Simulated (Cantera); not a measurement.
Standard-state values (1 bar) from the NASA 1993 polynomials, evaluated with Cantera. Values are per mole of reaction as written; species without (g) are pure solids or liquids, kept so even where they would boil at 1 bar.

Cr + NH3(g) → CrN + 3 H(g)

```
T (K)  ΔH° (kJ)  ΔS° (J/K)  ΔG° (kJ)  log10 K
-----  --------  ---------  --------  -------
300       582.7      165.3     533.1   -92.83
1275        ___        ___       ___      ___
1325      617.1      221.3     323.8   -12.77
1375      617.9      221.9     312.7   -11.88
1425      618.6      222.5     301.6   -11.06
1475      619.3      222.9     290.5   -10.29
1525        ___        ___       ___      ___
```

Problem. Complete the blanks.

Solution. 
- 1275, ΔH° (kJ): 616.2
- 1275, ΔS° (J/K): 220.6
- 1275, ΔG° (kJ): 334.9
- 1275, log10 K: -13.72
- 1525, ΔH° (kJ): 619.9
- 1525, ΔS° (J/K): 223.3
- 1525, ΔG° (kJ): 279.3
- 1525, log10 K: -9.57
